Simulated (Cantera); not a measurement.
Feed: 1 mol acetone, 1.3 mol H₂O, 3.7 mol H₂, equilibrated at 948.15 K and 1.00 bar.

Cantera equilibrium calculation (NASA polynomials, part measured and part estimated; ideal gas, pure solids and liquids). Candidate condensed phases: C, C₆H₆, C₇H₈, C₈H₁₈, H₂O; 110 gas species. The feed counts by its element totals alone. The numbers say what is thermodynamically allowed, not how fast it happens.

Base state: H₂ 0.682, CO 0.127, H₂O 0.0834, CH₄ 0.0797, CO₂ 0.0280 (mole fractions); condensed: C(graphite).

Task: What changes in the equilibrium state with this change: H₂O from 1.3 to 0.042 mol?

Result: 
```tsv
species	before	after
H₂	0.682	0.757
CH₄	0.0797	0.0980
CO	0.127	0.0779
H₂O	0.0834	0.0569
CO₂	0.0280	0.0106
C(graphite), mol	0.974	1.75
```
